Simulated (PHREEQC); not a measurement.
Part of a PHREEQC output (ion-association model, phreeqc.dat) (species under 1e-09 mol/kgw left out):

```
Initial solution 1.

-----------------------------Solution composition------------------------------

	Elements           Molality       Moles

	Ca                6.692e-03   6.692e-03
	Cl                2.445e-02   2.445e-02
	Fe(3)             2.968e-05   2.968e-05
	K                 8.350e-03   8.350e-03
	Mg                2.281e-02   2.281e-02
	Mn(2)             1.604e-05   1.604e-05
	Na                5.032e-03   5.032e-03  Charge balance
	S(6)              2.510e-02   2.510e-02
	Zn                8.206e-05   8.206e-05

----------------------------Description of solution----------------------------

                                       pH  =   2.980
                                       pe  =   9.000
    Specific Conductance (µS/cm,  25°C)  = 5813
                        Density (g/cm³)  =   1.00115
                               Volume (L)  =   1.00340
                        Activity of water  =   0.999
                 Ionic strength (mol/kgw)  =   8.771e-02
                       Mass of water (kg)  =   1.000e+00
                 Total alkalinity (eq/kg)  =  -2.039e-03
                       Temperature (°C)  =  25.00
                  Electrical balance (eq)  =   1.873e-14
 Percent error, 100*(Cat-|An|)/(Cat+|An|)  =   0.00
                               Iterations  =   9
                                  Total H  = 1.110144e+02
                                  Total O  = 5.560661e+01

----------------------------Distribution of species----------------------------

                                               Log       Log       Log    mole V
   Species          Molality    Activity  Molality  Activity     Gamma  cm³/mol

   H+              1.260e-03   1.047e-03    -2.899    -2.980    -0.081      0.00
   H2O             5.551e+01   9.986e-01     1.744    -0.001     0.000     18.07
Ca            6.692e-03
   Ca+2            4.810e-03   1.951e-03    -2.318    -2.710    -0.392    -17.47
   CaSO4           1.865e-03   1.903e-03    -2.729    -2.720     0.009      7.50
   CaHSO4+         1.661e-05   1.310e-05    -4.780    -4.883    -0.103     (0)
Cl            2.445e-02
   Cl-             2.445e-02   1.897e-02    -1.612    -1.722    -0.110     18.32
   ZnCl+           1.337e-06   1.041e-06    -5.874    -5.982    -0.109    -14.04
   MnCl+           4.525e-07   3.581e-07    -6.344    -6.446    -0.102     -2.93
   FeCl+2          3.920e-07   1.537e-07    -6.407    -6.813    -0.406     (0)
   ZnCl2           2.027e-08   2.069e-08    -7.693    -7.684     0.009    102.03
   FeCl2+          1.646e-08   1.303e-08    -7.783    -7.885    -0.102     (0)
   MnCl2           2.906e-09   2.966e-09    -8.537    -8.528     0.009     85.89
Fe(3)         2.968e-05
   FeSO4+          2.040e-05   1.614e-05    -4.690    -4.792    -0.102     (0)
   FeOH+2          4.212e-06   1.652e-06    -5.376    -5.782    -0.406     (0)
   Fe(SO4)2-       2.458e-06   1.938e-06    -5.609    -5.713    -0.103     (0)
   Fe+3            1.424e-06   2.683e-07    -5.847    -6.571    -0.725     (0)
   Fe(OH)2+        6.552e-07   5.216e-07    -6.184    -6.283    -0.099     (0)
   FeCl+2          3.920e-07   1.537e-07    -6.407    -6.813    -0.406     (0)
   FeHSO4+2        1.170e-07   4.527e-08    -6.932    -7.344    -0.412     (0)
   FeCl2+          1.646e-08   1.303e-08    -7.783    -7.885    -0.102     (0)
   Fe2(OH)2+4      3.280e-09   7.345e-11    -8.484   -10.134    -1.650     (0)
K             8.350e-03
   K+              8.048e-03   6.228e-03    -2.094    -2.206    -0.111      9.23
   KSO4-           3.016e-04   2.401e-04    -3.521    -3.620    -0.099     34.35
Mg            2.281e-02
   Mg+2            1.490e-02   6.270e-03    -1.827    -2.203    -0.376    -21.17
   MgSO4           7.905e-03   8.066e-03    -2.102    -2.093     0.009      5.84
Mn(2)         1.604e-05
   Mn+2            1.115e-05   4.632e-06    -4.953    -5.334    -0.382    -18.27
   MnSO4           4.430e-06   4.521e-06    -5.354    -5.345     0.009     22.54
   MnCl+           4.525e-07   3.581e-07    -6.344    -6.446    -0.102     -2.93
   MnCl2           2.906e-09   2.966e-09    -8.537    -8.528     0.009     85.89
Na            5.032e-03
   Na+             4.898e-03   3.882e-03    -2.310    -2.411    -0.101     -1.12
   NaSO4-          1.341e-04   1.068e-04    -3.873    -3.972    -0.099     16.12
S(6)          2.510e-02
   SO4-2           1.411e-02   5.488e-03    -1.851    -2.261    -0.410     15.51
   MgSO4           7.905e-03   8.066e-03    -2.102    -2.093     0.009      5.84
   CaSO4           1.865e-03   1.903e-03    -2.729    -2.720     0.009      7.50
   HSO4-           7.084e-04   5.587e-04    -3.150    -3.253    -0.103     40.52
   KSO4-           3.016e-04   2.401e-04    -3.521    -3.620    -0.099     34.35
   NaSO4-          1.341e-04   1.068e-04    -3.873    -3.972    -0.099     16.12
   ZnSO4           2.570e-05   2.623e-05    -4.590    -4.581     0.009     21.71
   FeSO4+          2.040e-05   1.614e-05    -4.690    -4.792    -0.102     (0)
   CaHSO4+         1.661e-05   1.310e-05    -4.780    -4.883    -0.103     (0)
   MnSO4           4.430e-06   4.521e-06    -5.354    -5.345     0.009     22.54
   Zn(SO4)2-2      3.024e-06   1.170e-06    -5.519    -5.932    -0.412    -11.49
   Fe(SO4)2-       2.458e-06   1.938e-06    -5.609    -5.713    -0.103     (0)
   FeHSO4+2        1.170e-07   4.527e-08    -6.932    -7.344    -0.412     (0)
Zn            8.206e-05
   Zn+2            5.198e-05   2.039e-05    -4.284    -4.691    -0.406    -24.72
   ZnSO4           2.570e-05   2.623e-05    -4.590    -4.581     0.009     21.71
   Zn(SO4)2-2      3.024e-06   1.170e-06    -5.519    -5.932    -0.412    -11.49
   ZnCl+           1.337e-06   1.041e-06    -5.874    -5.982    -0.109    -14.04
   ZnCl2           2.027e-08   2.069e-08    -7.693    -7.684     0.009    102.03

------------------------------Saturation indices-------------------------------

  Phase               SI** log IAP   log K(298 K,   1 atm)

  Fe(OH)3(a)       -2.52      2.37    4.89  Fe(OH)3
  Goethite          3.37      2.37   -1.00  FeOOH
  Gypsum           -0.39     -4.97   -4.58  CaSO4:2H2O
  H2(g)           -24.01    -27.11   -3.10  H2
  H2O(g)           -1.50     -0.00    1.50  H2O
  Halite           -5.70     -4.13    1.57  NaCl
  Hausmannite     -35.20     25.83   61.03  Mn3O4
  Hematite          8.74      4.74   -4.01  Fe2O3
  Jarosite-K        0.65     -8.56   -9.21  KFe3(SO4)2(OH)6
  Manganite       -12.74     12.60   25.34  MnOOH
  O2(g)           -35.27    -38.16   -2.89  O2
  Pyrochroite     -14.58      0.62   15.20  Mn(OH)2
  Pyrolusite      -16.80     24.58   41.38  MnO2:H2O
  Sylvite          -4.83     -3.93    0.90  KCl
  Zn(OH)2(e)      -10.23      1.27   11.50  Zn(OH)2

**For a gas, SI = log10(fugacity). Fugacity = pressure * phi / 1 atm.
  For ideal gases, phi = 1.
```

Task: What share of the Fe does its main species hold, and what mean charge does dissolved Fe carry?

Result: FeSO4+ holds 69 % of the Fe; over all its species the charge per Fe is 1.09.

Precipitation was switched off in this run. Saturation is exceeded, for instance for Jarosite-K, Hematite (slow to form); the values hold only as long as no solid forms. Rows of some solids may be left out of the saturation table.
